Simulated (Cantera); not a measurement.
Cantera run, input and output.

```python
import numpy as np
import cantera as ct

gas = ct.Solution("gri30.yaml")
gas.TPX = 523, 1000000, {'C2H6': 1, 'O2': 3.18, 'N2': 12}
flame = ct.FreeFlame(gas, width=0.008)
flame.set_refine_criteria(ratio=3, slope=0.08, curve=0.16)
flame.transport_model = "mixture-averaged"
flame.solve(loglevel=0, auto=True)
z, T = flame.grid, flame.T
thick = (T[-1] - T[0]) / np.gradient(T, z).max()
show = ['C2H6', 'O2', 'CH3', 'CH2CO', 'OH', 'HO2']
print(f"laminar burning velocity  {flame.velocity[0] * 100:.3f} cm/s")
print(f"burnt temperature         {T[-1]:.1f} K")
print(f"thermal thickness         {thick * 1e3:.4f} mm")
print(f"grid points               {len(z)}")
z0 = z[flame.heat_release_rate.argmax()]
print(f"{'z/mm':>9s}{'T/K':>9s}{'u/(m/s)':>9s}" + "".join(f"{s:>11s}" for s in show))
rows = []
for k in (-3, -2, -1.5, -1, -0.5, -0.25, 0, 0.25, 0.5, 1, 2, 4, 8):
    zz = z0 + k * thick
    rows.append([k * thick, np.interp(zz, z, T), np.interp(zz, z, flame.velocity),
                 *(np.interp(zz, z, flame.X[gas.species_index(s)]) for s in show)])
    print(f"{rows[-1][0] * 1e3:9.3f}{rows[-1][1]:9.1f}{rows[-1][2]:9.3f}" + "".join(f"{x:11.3e}" for x in rows[-1][3:]))
```

Result:

```
laminar burning velocity  60.905 cm/s
burnt temperature         2418.9 K
thermal thickness         0.0479 mm
grid points               144
     z/mm      T/K  u/(m/s)       C2H6         O2        CH3      CH2CO         OH        HO2
   -0.144    523.6    0.611  6.171e-02  1.962e-01  3.616e-12  5.232e-08  1.933e-14  2.967e-07
   -0.096    527.0    0.616  6.156e-02  1.955e-01  3.065e-11  5.150e-07  7.444e-13  1.969e-06
   -0.072    539.9    0.633  6.121e-02  1.939e-01  2.542e-10  3.439e-06  1.425e-11  8.894e-06
   -0.048    622.0    0.735  5.901e-02  1.855e-01  1.662e-08  4.049e-05  9.843e-10  6.343e-05
   -0.024   1051.3    1.275  4.100e-02  1.422e-01  3.527e-05  4.923e-04  3.713e-06  5.102e-04
   -0.012   1485.5    1.839  1.662e-02  9.600e-02  8.880e-04  1.244e-03  1.315e-04  5.437e-04
    0.000   1905.3    2.393  8.399e-04  4.782e-02  1.405e-03  1.100e-03  1.516e-03  1.748e-04
    0.012   2108.7    2.643  1.683e-06  2.160e-02  2.124e-04  1.467e-04  4.600e-03  3.759e-05
    0.024   2188.8    2.729  1.572e-09  1.211e-02  1.542e-05  7.608e-06  6.087e-03  1.737e-05
    0.048   2268.8    2.812  5.953e-14  6.586e-03  9.203e-08  2.620e-08  5.925e-03  8.482e-06
    0.096   2338.3    2.886  1.117e-19  3.548e-03  3.337e-11  4.585e-12  4.622e-03  3.734e-06
    0.192   2384.8    2.935  2.815e-24  1.717e-03  9.520e-14  1.132e-15  3.238e-03  1.418e-06
    0.383   2408.9    2.961 -8.069e-26  8.113e-04  8.065e-14  5.657e-16  2.274e-03  5.451e-07
```

Cantera simulation using GRI-Mech 3.0 (53 species, 325 reactions); the numbers are that mechanism's predictions, not measurements. Burning velocities carry a grid error of a few per cent, more on coarse grids.
